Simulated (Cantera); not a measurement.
An adiabatic, constant-volume homogeneous reactor starts with 12.3 % C2H4, 18.4 % O2, 69.3 % N2, at 1250 K and 4.93 atm.

Cantera simulation using GRI-Mech 3.0 (53 species, 325 reactions); the numbers are that mechanism's predictions, not measurements. GRI-Mech 3.0 was tuned for natural gas; its chemistry of ethylene as a main component is partial and can be far from experiment.

One state of this run: T (K) = 2991; P (bar) = 14.3; x C2H4 = <1e-12; x O2 = 6.49e-5; x CH2CO = 5.53e-12; x HO2 = 1.70e-7; x HCN = 2.07e-6. x: mole fraction; the columns are a selection and need not sum to one.

Problem. Which value of t (s) does it belong to?
(A) 5.00e-6
(B) 1.35e-5
(C) 0.00512
(D) 9.76e-5

Solution. C, 0.00512
